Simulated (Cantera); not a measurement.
An isothermal, constant-pressure homogeneous reactor starts with 0.623 % CH3OH, 0.485 % O2, 98.9 % N2, equivalence ratio 1.9, at 1125 K and 13.8 atm.

Computed with Cantera and GRI-Mech 3.0 (53 species, 325 reactions). GRI-Mech 3.0 was tuned for natural gas; its chemistry of methanol as a main component is partial and can be far from experiment. The pressure lies above the range GRI-Mech 3.0 was tuned for (to about 10 atm).

x: mole fraction; the columns are a selection and need not sum to one.

```csv
t (s),x CH3OH,x O2,x H2,x CH2O,x H2O2,x C2H6
9.00e-5,0.00623,0.00485,1.35e-8,2.53e-8,2.13e-12,<1e-12
0.000457,0.00623,0.00485,?,?,1.86e-10,5.16e-12
0.00232,0.00623,0.00485,6.47e-7,1.14e-6,7.10e-9,2.76e-11
0.0118,0.00609,0.00480,6.68e-5,0.000131,2.89e-6,7.84e-11
0.0600,1.81e-10,0.000181,0.00407,3.58e-9,3.23e-8,2.95e-12
0.305,6.72e-12,?,0.00392,1.73e-10,1.08e-11,1.52e-12
1.55,<1e-12,4.23e-9,0.00398,1.43e-10,<1e-12,<1e-12
7.87,<1e-12,1.26e-10,0.00403,1.41e-10,<1e-12,<1e-12
40.0,<1e-12,2.92e-12,0.00407,1.41e-10,<1e-12,<1e-12
```

Question: What belongs in the gaps?

Answer: 
- 0.000457, x H2: 7.86e-8
- 0.000457, x CH2O: 1.50e-7
- 0.305, x O2: 2.80e-7
